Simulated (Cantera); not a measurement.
Input: 1 mol Si, 0.011 mol CO2, a varied amount of H2, held at 0.630 Torr.

Method: chemical equilibrium by Gibbs-energy minimisation in Cantera with the NASA 1993 tables (ideal gas, pure condensed phases). Candidate condensed phases: C, C6H6, C7H8, C8H18, H2O, Si, SiC, SiO2; 123 gas species. Mutual solubility and eutectic melting of coexisting phases are not modelled. The tables hold silica as quartz up to 1696 K and as liquid above; real silica turns to tridymite and cristobalite and melts near 1996 K. The numbers say what is thermodynamically allowed, not how fast it happens.

Stable condensed phases, one row left out:

```
T in K \ n(H2) in mol
         7.8  44  80 120 150 190 230
   1950    A   B   B   B   B   B   B
   1875    A   A   C   B   B   B   B
   1800    A   A   A   A   A   A   C
   1650    A   A   A   A   A   A   A
   1575    A   A   A   A   A   A   A
   1500    A   A   A   A   A   A   A
   1425    A   A   A   A   A   A   A
   1350    A   A   A   A   A   A   A
   1275    A   A   A   A   A   A   A
   1200    D   A   A   A   A   A   A
   1125    D   D   D   D   D   D   D
```

A: Si + SiC; B: gas only; C: Si; D: Si + SiC + SiO2.

Q: Give the row for 1725 K.

A: 7.8: Si + SiC; 44: Si + SiC; 80: Si + SiC; 120: Si + SiC; 150: Si + SiC; 190: Si + SiC; 230: Si + SiC.
